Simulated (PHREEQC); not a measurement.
Part of a PHREEQC output (ion-association model, phreeqc.dat) (species under 1e-09 mol/kgw left out):

```
Initial solution 1.

-----------------------------Solution composition------------------------------

	Elements           Molality       Moles

	F                 1.706e-02   1.706e-02
	N(-3)             6.100e-03   6.100e-03
	P                 1.300e-04   1.300e-04
	Si                8.100e-04   8.100e-04

----------------------------Description of solution----------------------------

                                       pH  =   3.000      Charge balance
                                       pe  =   4.000
    Specific Conductance (µS/cm,  20°C)  = 940
                        Density (g/cm³)  =   0.99846
                               Volume (L)  =   1.00202
                        Activity of water  =   1.000
                 Ionic strength (mol/kgw)  =   7.995e-03
                       Mass of water (kg)  =   1.000e+00
                 Total alkalinity (eq/kg)  =  -1.109e-02
                       Temperature (°C)  =  20.00
                  Electrical balance (eq)  =  -4.362e-12
 Percent error, 100*(Cat-|An|)/(Cat+|An|)  =  -0.00
                               Iterations  =  13
                                  Total H  = 1.110449e+02
                                  Total O  = 5.550674e+01

----------------------------Distribution of species----------------------------

                                               Log       Log       Log    mole V
   Species          Molality    Activity  Molality  Activity     Gamma  cm³/mol

   H+              1.085e-03   9.989e-04    -2.965    -3.000    -0.036      0.00
   H2O             5.551e+01   9.997e-01     1.744    -0.000     0.000     18.05
F             1.706e-02
   HF              6.621e-03   6.633e-03    -2.179    -2.178     0.001     12.26
   F-              5.320e-03   4.840e-03    -2.274    -2.315    -0.041     -1.33
   SiF6-2          8.100e-04   5.633e-04    -3.092    -3.249    -0.158     42.44
   HF2-            1.296e-04   1.181e-04    -3.887    -3.928    -0.040     21.86
N(-3)         6.100e-03
   NH4+            6.100e-03   5.536e-03    -2.215    -2.257    -0.042     17.84
   NH3             2.201e-09   2.205e-09    -8.657    -8.657     0.001     24.19
P             1.300e-04
   H2PO4-          1.154e-04   1.055e-04    -3.938    -3.977    -0.039     33.38
   H3PO4           1.458e-05   1.460e-05    -4.836    -4.836     0.001     47.12
   HPO4-2          9.164e-09   6.373e-09    -8.038    -8.196    -0.158      7.06
Si            8.100e-04
   SiF6-2          8.100e-04   5.633e-04    -3.092    -3.249    -0.158     42.44
   H4SiO4          1.814e-08   1.817e-08    -7.741    -7.741     0.001     52.53

------------------------------Saturation indices-------------------------------

  Phase               SI** log IAP   log K(293 K,   1 atm)

  Chalcedony       -4.13     -7.74   -3.61  SiO2
  H2(g)           -14.04    -17.13   -3.09  H2
  H2O(g)           -1.63     -0.00    1.63  H2O
  NH3(g)          -10.56     -8.66    1.90  NH3
  O2(g)           -56.91    -59.76   -2.85  O2
  Quartz           -3.68     -7.74   -4.06  SiO2
  SiO2(a)          -4.99     -7.74   -2.75  SiO2

**For a gas, SI = log10(fugacity). Fugacity = pressure * phi / 1 atm.
  For ideal gases, phi = 1.
```

Task: What share of the F does its main species hold, and what mean charge does dissolved F carry?

Result: HF holds 39 % of the F; over all its species the charge per F is -0.41.

Precipitation was switched off in this run. SiF6-2 is the database's only silicon fluoride. Rows of some solids may be left out of the saturation table. The pe isn't typed and stays at its default of 4, so the indices of metals, sulfur and redox gases mean little. The printed conductance leaves out ions that have no diffusion coefficient in the database.
